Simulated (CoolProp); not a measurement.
The fluid at 298.15 K and 0.0544 MPa (gas) is heated at constant pressure to 443.2 K. The same conditions are run with several fluids, on thermodynamics alone (safety and materials aside).

Computed with CoolProp (reference Helmholtz-energy equation of state of each fluid (diethyl ether: Thol 2014; cis-2-butene: Lemmon 2005; c-C4F8 (RC318): Platzer 1990; R1123: Akasaka 2020)). The equations of Platzer and Polt are older, rougher fits.

| fluid | heat (kJ/kg) | final density (kg/m³) |
|---|---|---|
| diethyl ether | … | … |
| cis-2-butene | … | … |
| c-C4F8 (RC318) | … | … |
| R1123 | … | … |

### Question
Some entries are withheld; supply them.

### Answer

- diethyl ether, heat (kJ/kg): 273
- diethyl ether, final density (kg/m³): 1.10
- cis-2-butene, heat (kJ/kg): 251
- cis-2-butene, final density (kg/m³): 0.832
- c-C4F8 (RC318), heat (kJ/kg): 129
- c-C4F8 (RC318), final density (kg/m³): 2.96
- R1123, heat (kJ/kg): 139
- R1123, final density (kg/m³): 1.21
